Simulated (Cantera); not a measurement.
A closed system holds: 1 mol CH4, 1.2 mol CO2, 19 mol N2, equilibrated at 0.510 bar.

Equilibrium computed with Cantera from the NASA thermochemical tables; the gas is ideal and each condensed phase is pure. Candidate condensed phases: C, C6H6, C7H8, C8H18, H2O; 169 gas species. Ions and electrons are included (thermal ionisation). Equilibrium is a limit: real reactors are often held back by kinetics, nucleation or transport. All values below are at 4500 K.

Base state: N2 0.739, H 0.155, CO 0.0860, N 0.0108, O 0.00747, H2 0.00102, NO 0.000510, C 0.000123 (mole fractions); condensed: gas only.

Q: What changes in the equilibrium state with this change: CO2 from 1.2 to 0.069 mol?

A: 
| species | before | after |
|---|---|---|
| N2 | 0.739 | 0.780 |
| H | 0.155 | 0.164 |
| C | 0.000123 | 0.0187 |
| CO | 0.0860 | 0.00577 |
| CN | 0.000115 | 0.0179 |
| N | 0.0108 | 0.0111 |
| C3 | <1e-9 | 6.72e-5 |
| C2H | 1.05e-9 | 2.57e-5 |
| C2 | 2.67e-8 | 0.000616 |
